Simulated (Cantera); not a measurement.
Input (Python, Cantera) and output of one run.

```python
import numpy as np
import cantera as ct

gas_names = """
    C CCL CCL2 CCL3 CCL4 CH CHCL CHCL3 CH2 CH2CL2 CH3 CH3CL CH4 C2 C2CL2 C2CL4 C2CL6 C2H C2HCL
    C2H2,acetylene C2H2,vinylidene C2H3,vinyl C2H4 C2H5 C2H6 C3 C3H3,propargyl C3H4,allene C3H4,propyne
    C3H4,cyclo- C3H5,allyl C3H6,propylene C3H6,cyclo- C3H7,n-propyl C3H7,i-propyl C3H8 C4 C4H2
    C4H4,1,3-cyclo- C4H6,butadiene C4H6,2-butyne C4H6,cyclo- C4H8,1-butene C4H8,cis2-buten
    C4H8,tr2-butene C4H8,isobutene C4H8,cyclo- C4H9,n-butyl C4H9,i-butyl C4H9,s-butyl C4H9,t-butyl
    C4H10,isobutane C4H10,n-butane C5 C5H6,1,3cyclo- C5H8,cyclo- C5H10,1-pentene C5H10,cyclo-
    C5H11,pentyl C5H11,t-pentyl C5H12,n-pentane C5H12,i-pentane CH3C(CH3)2CH3 C6H2 C6H5,phenyl C6H6
    C6H10,cyclo- C6H12,1-hexene C6H12,cyclo- C6H13,n-hexyl C7H7,benzyl C7H8 C7H14,1-heptene
    C7H15,n-heptyl C7H16,n-heptane C8H8,styrene C8H10,ethylbenz C8H16,1-octene C8H17,n-octyl
    C8H18,isooctane C8H18,n-octane C9H19,n-nonyl C10H8,naphthale C10H21,n-decyl C12H9,o-bipheny
    C12H10,bipheny CL CL2 H HCL H2 Si SiC SiC2 SiC4H12 SiCL SiCL2 SiCL3 SiCL4 SiH SiHCL3 SiH2 SiH2CL2
    SiH3 SiH3CL SiH4 Si2 Si2C Si3
""".split()
cond_names = """
    C(gr) C6H6(L) C7H8(L) C8H18(L),n-octa Si(cr) Si(L) SiC(b)
""".split()


def load(file, names, dense=False):
    # The tables refer to 1 bar. Condensed volumes are neglected.
    table = {s.name: s for s in ct.Species.list_from_file(file)}
    out = []
    for n in names:
        d = dict(table[n].input_data)
        d["thermo"] = dict(d["thermo"], **{"reference-pressure": 1e5})
        if dense:
            d["equation-of-state"] = {"model": "constant-volume", "density": "1e6 g/cm^3"}
        out.append(ct.Species.from_dict(d))
    return out


gas = ct.Solution(thermo="ideal-gas", species=load("nasa_gas.yaml", gas_names))
cond = {s.name: ct.Solution(thermo="fixed-stoichiometry", species=[s], name=s.name)
        for s in load("nasa_condensed.yaml", cond_names, dense=True)}
atoms = {
    'CH3SiH3': {'C': 1, 'H': 6, 'Si': 1},
    'HCl': {'H': 1, 'CL': 1},
    'H2': {'H': 2},
}
top_T = {'C(gr)': 4500, 'SiC(b)': 3050}  # K; cautious upper limits of use, not melting points


def equilibrate(T, P, feed):
    n = {}
    for name, mol in feed.items():
        for a, k in atoms[name].items():
            n[a] = n.get(a, 0.0) + k * mol
    gas.TPX = T, P, n
    mass = sum(n.values()) * gas.mean_molecular_weight
    gas.equilibrate("TP")
    valid = [c for c in cond.values() if c.min_temp <= T <= top_T.get(c.name, c.max_temp)]
    mix = ct.Mixture([(gas, mass / gas.mean_molecular_weight)] + [(c, 0.0) for c in valid])
    mix.T, mix.P = T, P
    mix.equilibrate("TP", solver="vcs", rtol=1e-11, max_steps=5000)
    return mix


results = []
feed = {'CH3SiH3': 1, 'HCl': 0.034, 'H2': 17}  # mol
P = 133.322  # Pa
for T in [1698, 1798, 1898, 1998, 2098, 2198, 2298, 2398, 2498, 2598]:
    mix = equilibrate(T, P, feed)
    results.append((T, P, feed, dict(zip(mix.species_names, mix.species_moles))))

top = {s: max(r[3][s] / sum(r[3][g] for g in gas_names) for r in results) for s in gas_names}
cols = sorted((s for s in top if top[s] > 0.001), key=lambda s: -top[s])[:9]
seen = [c for c in cond_names if any(r[3].get(c, 0) > 1e-12 for r in results)]
print("log10 of partial pressures in bar; condensed amounts in mol")
print(f"{'T/K':>10s}" + "".join(f"{s[:9]:>10s}" for s in cols + seen))
for T, P, feed, n in results:
    ng = sum(n[g] for g in gas_names)
    print(f"{T:10.4g}" + "".join(f"{np.log10(max(n[s] / ng * P / 1e5, 1e-99)):10.3f}" for s in cols)
          + "".join(f"{n.get(c, 0):10.4g}" for c in seen))
```

Result:

```
log10 of partial pressures in bar; condensed amounts in mol
       T/K        H2         H        Si      SiC2 C2H2,acet       HCL      Si2C        C3     C(gr)    SiC(b)
      1698    -2.878    -5.279    -7.596   -10.547    -7.860    -5.648    -9.821   -15.638         0    0.9996
      1798    -2.880    -4.893    -6.878    -9.229    -7.153    -5.651    -8.857   -13.732         0    0.9978
      1898    -2.885    -4.550    -6.238    -8.052    -6.522    -5.658    -7.999   -12.026         0    0.9904
      1998    -2.896    -4.243    -5.636    -7.023    -6.016    -5.671    -7.201   -10.579  0.006508    0.9599
      2098    -2.917    -3.970    -4.995    -6.190    -5.762    -5.697    -6.387    -9.559     0.105    0.8133
      2198    -2.959    -3.734    -4.414    -5.434    -5.555    -5.749    -5.648    -8.635    0.5407    0.2041
      2298    -3.012    -3.525    -4.332    -5.195    -5.380    -5.809    -5.872    -7.793    0.5978         0
      2398    -3.085    -3.345    -4.367    -5.086    -5.246    -5.894    -6.299    -7.023    0.4485         0
      2498    -3.192    -3.199    -4.422    -5.010    -5.161    -6.015    -6.737    -6.317    0.2475         0
      2598    -3.337    -3.088    -4.481    -4.982    -5.163    -6.179    -7.176    -5.716         0         0
```

Equilibrium computed with Cantera from the NASA thermochemical tables; the gas is ideal and each condensed phase is pure. The feed counts by its element totals alone. The tables' values for SiCl are old estimates; treat these amounts as uncertain. Gases not in the tables: Si2H6 and higher silanes.
